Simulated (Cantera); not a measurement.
What does this Cantera script print?

```python
import numpy as np
import cantera as ct

gas = ct.Solution("gri30.yaml")
gas.TPX = 1425, 110000, {'CH4': 1, 'O2': 4.44, 'N2': 16.7}
reactor = ct.IdealGasReactor(gas, energy="on", clone=False)
net = ct.ReactorNet([reactor])
net.rtol, net.atol = 1e-08, 1e-16
show = ['CH4', 'O2', 'H2O2', 'CH2CO', 'NO']
times = np.geomspace(1e-06, 0.1, 10)

steps = ct.SolutionArray(gas, extra=["t"])
rows = []
print(f"{'t/s':>10s}{'T/K':>9s}{'P/Pa':>11s}" + "".join(f"{s:>11s}" for s in show))
for t in times:
    while net.time < t:
        t_next = net.step()
        steps.append(gas.state, t=t_next)
    rows.append([np.interp(t, steps.t, y) for y in (steps.T, steps.P, *steps(*show).X.T)])
    print(f"{t:10.3e}{rows[-1][0]:9.1f}{rows[-1][1]:11.4g}" + "".join(f"{x:11.3e}" for x in rows[-1][2:]))
rate = np.gradient(steps.T, steps.t)
print("integrator steps:", len(steps.t))
if steps.T.max() > steps.T[0] + 200:
    print(f"time of steepest temperature rise: {steps.t[rate.argmax()]:.4e} s")
gas.TPX = 1425, 110000, {'CH4': 1, 'O2': 4.44, 'N2': 16.7}
gas.equilibrate("UV")
print(f"equilibrium (UV): T = {gas.T:.1f} K  " + "  ".join(f"{s} {gas[s].X[0]:.3e}" for s in show))
```

Result:

```
       t/s      T/K       P/Pa        CH4         O2       H2O2      CH2CO         NO
 1.000e-06   1425.0    1.1e+05  4.517e-02  2.005e-01  1.571e-11  2.015e-25  6.409e-19
 3.594e-06   1425.0    1.1e+05  4.517e-02  2.005e-01  1.890e-10  4.788e-22  1.091e-17
 1.292e-05   1425.0    1.1e+05  4.517e-02  2.005e-01  1.921e-09  3.842e-19  7.259e-17
 4.642e-05   1425.0    1.1e+05  4.517e-02  2.005e-01  1.287e-08  2.605e-16  4.649e-16
 1.668e-04   1425.0    1.1e+05  4.516e-02  2.005e-01  5.042e-08  3.889e-13  5.195e-15
 5.995e-04   1425.7  1.101e+05  4.496e-02  2.004e-01  1.304e-07  3.651e-09  1.520e-13
 2.154e-03   2502.2  1.945e+05  5.007e-19  1.074e-01  2.700e-07  4.136e-21  7.284e-04
 7.743e-03   2489.7  1.934e+05  4.386e-19  1.043e-01  2.595e-07  3.427e-21  7.121e-03
 2.783e-02   2476.0  1.923e+05  3.784e-19  1.010e-01  2.482e-07  2.771e-21  1.399e-02
 1.000e-01   2474.3  1.922e+05  3.715e-19  1.006e-01  2.468e-07  2.698e-21  1.481e-02
integrator steps: 1790
time of steepest temperature rise: 1.6799e-03 s
equilibrium (UV): T = 2474.3 K  CH4 5.554e-19  O2 1.006e-01  H2O2 2.468e-07  CH2CO 3.546e-21  NO 1.481e-02
```

Computed with Cantera and GRI-Mech 3.0 (53 species, 325 reactions).
